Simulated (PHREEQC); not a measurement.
0.02 g of hydrous ferric oxide (600 m²/g; 0.2 weak and 0.005 strong sites per Fe, Dzombak-Morel constants, diffuse double layer) in 1 kg of water with 0.1 mol/kgw of an inert sodium salt and 2.6e-07 mol/kgw NaAsO2, at 25 °C; the pH is set by adding NaOH or the inert anion's acid. No oxygen is let in. The system is closed to CO2. No solid was allowed to form.

Base run: PHREEQC, ion-association model, wateq4f.dat. Each further column changes one thing. The table gives As sorbed (%).

```
pH    base  background salt from 0.1 to 0.01 mol/kgw  oxide from 0.02 to 0.1 g/kgw
----  ----  ----------------------------------------  ----------------------------
3     18.5                                      58.7                          53.1
3.38  33.7                                (withheld)                          71.8
4.12  65.3                                (withheld)                    (withheld)
4.5   75.4                                      86.1                          93.9
5.25  84.9                                (withheld)                          96.6
5.62  87.0                                      89.2                          97.1
6.38  89.1                                      89.7                          97.6
6.75  89.5                                      89.7                          97.7
7.5   89.7                                      89.6                          97.8
7.88  89.4                                (withheld)                          97.7
8.62  86.7                                      86.9                    (withheld)
9     82.2                                      83.2                          95.9
```

**Question.** Some entries are withheld; supply them.

**Answer.** 
- 3.38, background salt from 0.1 to 0.01 mol/kgw: 71.7
- 4.12, background salt from 0.1 to 0.01 mol/kgw: 83.5
- 4.12, oxide from 0.02 to 0.1 g/kgw: 90.4
- 5.25, background salt from 0.1 to 0.01 mol/kgw: 88.6
- 7.88, background salt from 0.1 to 0.01 mol/kgw: 89.3
- 8.62, oxide from 0.02 to 0.1 g/kgw: 97.0

The oxide is taken as insoluble; below pH 4 it would dissolve.
